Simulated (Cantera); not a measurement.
A closed system holds: 1 mol CHF3, 0.94 mol CH4, at 377 °C and 88000 Pa.

Cantera equilibrium calculation (NASA polynomials, part measured and part estimated; ideal gas, pure solids and liquids). Candidate condensed phases: C, C6H6, C7H8, C8H18; 95 gas species. The numbers say what is thermodynamically allowed, not how fast it happens.

Base state: HF 0.844, CH4 0.0921, H2 0.0634, H2F2 0.000168 (mole fractions); condensed: C(graphite).

Question: What changes in the equilibrium state with this change: CHF3 replaced by CH3F?

Answer: 
```csv
species,before,after
CH4,0.0921,0.476
HF,0.844,0.380
H2,0.0634,0.144
H2F2,0.000168,3.40e-5
"C(graphite), mol",1.61,0.689
```
